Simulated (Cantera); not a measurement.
A Cantera script and what it prints.

```python
import numpy as np
import cantera as ct

gas_names = """
    O3 B2O3 N2O NO
""".split()
cond_names = """
    B(b) B(L)
""".split()


# ... load() reads the species with a 1 bar reference pressure and builds the phases ...
species = {s.name: s for s in load("nasa_gas.yaml", gas_names) + load("nasa_condensed.yaml", cond_names)}
# Each term lists the table entries of one substance; the one whose range holds T is used.
reactions = {
    'O3(g) + 2 B = B2O3(g)':
        [(-1, ['O3']), (-2, ['B(b)', 'B(L)']), (1, ['B2O3'])],
    'B2O3(g) + 3 N2O(g) = 6 NO(g) + 2 B':
        [(-1, ['B2O3']), (-3, ['N2O']), (6, ['NO']), (2, ['B(b)', 'B(L)'])],
}


def pick(names, T):
    return next(species[n] for n in names if species[n].thermo.min_temp <= T <= species[n].thermo.max_temp)


results = []
for label, terms in reactions.items():
    print(label)
    print("     T/K   dH/kJ  dS/(J/K)   dG/kJ   log10 K")
    for T in [1123, 1173, 1223, 1273, 1323, 1373, 1423, 1473, 1523, 1573]:
        used = [(nu, pick(names, T)) for nu, names in terms]
        dH = sum(nu * s.thermo.h(T) for nu, s in used) / 1e6
        dS = sum(nu * s.thermo.s(T) for nu, s in used) / 1e3
        dG = dH - T * dS / 1e3
        logK = -dG * 1e6 / (ct.gas_constant * T * np.log(10))
        results.append((label, T, dH, dS, dG, logK, [s.name for _, s in used]))
        print(f"{T:8g} {dH:8.1f} {dS:8.1f} {dG:8.1f} {logK:8.2f}")
```

It prints:

```
O3(g) + 2 B = B2O3(g)
     T/K   dH/kJ  dS/(J/K)   dG/kJ   log10 K
    1123   -983.2     26.5  -1012.9    47.11
    1173   -983.7     26.1  -1014.3    45.16
    1223   -984.2     25.6  -1015.6    43.37
    1273   -984.7     25.3  -1016.8    41.72
    1323   -985.2     24.9  -1018.1    40.19
    1373   -985.7     24.5  -1019.3    38.78
    1423   -986.2     24.1  -1020.5    37.46
    1473   -986.8     23.7  -1021.7    36.23
    1523   -987.4     23.3  -1022.9    35.08
    1573   -988.1     22.9  -1024.0    34.00
B2O3(g) + 3 N2O(g) = 6 NO(g) + 2 B
     T/K   dH/kJ  dS/(J/K)   dG/kJ   log10 K
    1123   1137.7    334.1    762.4   -35.46
    1173   1137.3    333.8    745.8   -33.21
    1223   1136.8    333.4    729.1   -31.14
    1273   1136.4    333.1    712.4   -29.23
    1323   1136.0    332.7    695.8   -27.47
    1373   1135.5    332.4    679.1   -25.84
    1423   1135.1    332.1    662.5   -24.32
    1473   1134.6    331.8    645.9   -22.90
    1523   1134.2    331.5    629.3   -21.58
    1573   1133.7    331.2    612.8   -20.35
```

Source: NASA polynomial tables (part measured, part estimated), evaluated in Cantera. Condensed species are held in their standard states even where they would react or evaporate.
